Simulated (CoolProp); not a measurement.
A single-stage vapour-compression cycle with the fluid: evaporating at 246.15 K (dew point), condensing at 311.15 K (bubble point), superheat 10 K, subcooling 5 K, compressor efficiency 0.65, no pressure losses. The same conditions are run with several fluids, on thermodynamics alone (safety and materials aside).

Values from CoolProp's reference Helmholtz-energy equation of state of each fluid (R152A: Outcalt 1996; R407C: Lemmon 2003; 1-butene: Lemmon 2005; R410A: Lemmon 2003; R21: Platzer 1990; R404A: Lemmon 2003). The equations of Platzer and Polt are older, rougher fits. Blends and air are pseudo-pure fits.

**Question.** Rank R152A, R407C, 1-butene, R410A, R21, R404A by cooling COP, highest first.

**Answer.** R21 (2.03), 1-butene (1.97), R152A (1.94), R410A (1.75), R404A (1.67), R407C (1.63)

```tsv
fluid	pressure ratio	discharge temperature (K)	refrigerating effect (kJ/kg)	volumetric capacity (kJ/m³)
R152A	9.72	380.5	239	680
R407C	10.5	380.5	154	1040
1-butene	10.4	357.3	292	328
R410A	7.59	383.6	167	1870
R21	14.0	418.1	202	196
R404A	7.63	348.9	111	1250
```
